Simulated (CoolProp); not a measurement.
CHF3 (R23) at 276.1 K and 2.23 MPa is throttled through a valve to 0.851 MPa with no heat exchange. Each further row changes one setting.

The numbers come from the reference Helmholtz-energy equation of state, Penoncello 2003 in CoolProp.

```tsv
case	temperature change (K)	final density (kg/m³)
as stated	(withheld)	(withheld)
outlet pressure 0.255 MPa	(withheld)	(withheld)
outlet pressure 1.11 MPa	(withheld)	44.3
```

**Question.** What belongs in the gaps?

**Answer.** 
- as stated, temperature change (K): -27.4
- as stated, final density (kg/m³): 33.4
- outlet pressure 0.255 MPa, temperature change (K): -42.9
- outlet pressure 0.255 MPa, final density (kg/m³): 9.67
- outlet pressure 1.11 MPa, temperature change (K): -21.6
